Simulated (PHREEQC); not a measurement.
Alkaline etch or developer (model solution)

Dissolve 0.34 mol KOH and 5e-05 mol NaAlO2 per kg of water at 25 °C. Closed to the air; pH follows from the charge balance.

Equilibrium calculation in PHREEQC: ion-association model, phreeqc.dat.

Question: Give the saturation index SI = log(IAP/K) of Al(OH)3(a) (Al(OH)3), Gibbsite (Al(OH)3), before anything precipitates. Which could form?

Answer: Al(OH)3(a) -5.94; Gibbsite -3.25. All of them are undersaturated. (pH 13.35.)

A positive SI says that a solid can form, not how fast.
